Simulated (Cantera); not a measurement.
Feed: 1 mol SiO2, 0.53 mol CO, 0.51 mol N2, 0.93 mol C.

Cantera equilibrium calculation (NASA polynomials, part measured and part estimated; ideal gas, pure solids and liquids). Candidate condensed phases: C, Si, SiC, SiO2, Si2N2O, Si3N4; 34 gas species. N2 is the only nitrogen source here; it is nearly inert below about 1500 K, so the nitride shown seldom forms there in practice. Mutual solubility and eutectic melting of coexisting phases are not modelled. The tables hold silica as quartz up to 1696 K and as liquid above; real silica turns to tridymite and cristobalite and melts near 1996 K. Kinetics and transport are ignored.

Stable condensed phases, one row left out:

```
T in °C \ P in Pa
              10      68     460    3200   22000  150000 1000000
   1475        A       A       A       B       B       B       C
   1425        A       A       A       B       B       C       D
   1375        A       A       B       B       B       C       D
   1325        A       A       B       B       B       C       D
   1275        A       B       B       B       B       D       D
   1225        A       B       B       B       C       D       D
   1175        B       B       B       B       C       D       D
   1075        B       B       B       C       D       D       D
```

A: SiO2; B: SiO2 + Si2N2O; C: C + SiO2 + Si2N2O; D: C + SiO2.

Question: Give the row for 1125 °C.

Answer: 10: SiO2 + Si2N2O; 68: SiO2 + Si2N2O; 460: SiO2 + Si2N2O; 3200: C + SiO2 + Si2N2O; 22000: C + SiO2; 150000: C + SiO2; 1000000: C + SiO2.
